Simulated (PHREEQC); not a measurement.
PHREEQC input (ion-association model, phreeqc.dat):

```
SOLUTION 1
  temp 25
  units mol/kgw
  pH 7 charge
  Br 0.002
  Li 0.002
  Na 3.6e-05
END
```

Output (species under 1e-10 mol/kgw left out):

```
Initial solution 1.

-----------------------------Solution composition------------------------------

	Elements           Molality       Moles

	Br                2.000e-03   2.000e-03
	Li                2.000e-03   2.000e-03
	Na                3.600e-05   3.600e-05

----------------------------Description of solution----------------------------

                                       pH  =   9.529      Charge balance
                                       pe  =   4.000
    Specific Conductance (µS/cm,  25°C)  = 229
                        Density (g/cm³)  =   0.99717
                               Volume (L)  =   1.00301
                        Activity of water  =   1.000
                 Ionic strength (mol/kgw)  =   2.036e-03
                       Mass of water (kg)  =   1.000e+00
                 Total alkalinity (eq/kg)  =   3.600e-05
                       Temperature (°C)  =  25.00
                  Electrical balance (eq)  =  -8.483e-14
 Percent error, 100*(Cat-|An|)/(Cat+|An|)  =  -0.00
                               Iterations  =   4
                                  Total H  = 1.110125e+02
                                  Total O  = 5.550625e+01

----------------------------Distribution of species----------------------------

                                               Log       Log       Log    mole V
   Species          Molality    Activity  Molality  Activity     Gamma  cm³/mol

   OH-             3.600e-05   3.423e-05    -4.444    -4.466    -0.022     -4.09
   H+              3.098e-10   2.957e-10    -9.509    -9.529    -0.020      0.00
   H2O             5.551e+01   9.999e-01     1.744    -0.000     0.000     18.07
Br            2.000e-03
   Br-             2.000e-03   1.901e-03    -2.699    -2.721    -0.022     24.57
Li            2.000e-03
   Li+             2.000e-03   1.905e-03    -2.699    -2.720    -0.021     -1.40
Na            3.600e-05
   Na+             3.600e-05   3.426e-05    -4.444    -4.465    -0.022     -1.46

------------------------------Saturation indices-------------------------------

  Phase               SI** log IAP   log K(298 K,   1 atm)

  H2(g)           -27.11    -30.21   -3.10  H2
  H2O(g)           -1.50     -0.00    1.50  H2O
  O2(g)           -29.07    -31.96   -2.89  O2

**For a gas, SI = log10(fugacity). Fugacity = pressure * phi / 1 atm.
  For ideal gases, phi = 1.
```

No solid was allowed to form. Species that the database lacks are ignored. Rows of some solids may be left out of the saturation table. The pe isn't typed and stays at its default of 4, so the indices of metals, sulfur and redox gases mean little.
